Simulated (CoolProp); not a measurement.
A single-stage vapour-compression cycle with the fluid: evaporating at 230.15 K (dew point), condensing at 298.15 K (bubble point), superheat 10 K, subcooling 0 K, compressor efficiency 0.75, no pressure losses. The same conditions are run with several fluids, on thermodynamics alone (safety and materials aside).

Model: reference Helmholtz-energy equation of state of each fluid (hydrogen chloride: Thol 2018; R1234ze(E): Thol 2016; cis-2-butene: Lemmon 2005; n-perfluorobutane: Gao 2022; R507A: Lemmon 2003; ammonia: Gao 2020), in CoolProp. Blends and air are pseudo-pure fits.

Q: Rank hydrogen chloride, R1234ze(E), cis-2-butene, n-perfluorobutane, R507A, ammonia by cooling COP, highest first.

A: cis-2-butene (1.99), ammonia (1.83), R1234ze(E) (1.82), R507A (1.67), hydrogen chloride (1.57), n-perfluorobutane (1.31)

```
fluid              pressure ratio  discharge temperature (K)  refrigerating effect (kJ/kg)  volumetric capacity (kJ/m³)
-----------------  --------------  -------------------------  ----------------------------  ---------------------------
hydrogen chloride            6.90                      462.6                           267                         3680
R1234ze(E)                   16.0                      330.1                           128                          231
cis-2-butene                 19.3                      356.8                           325                          102
n-perfluorobutane            19.9                      298.2                          43.5                         70.4
R507A                        10.6                      333.3                           110                          689
ammonia                      16.5                      513.1                          1110                          584
```

The compression ends wet for: n-perfluorobutane.
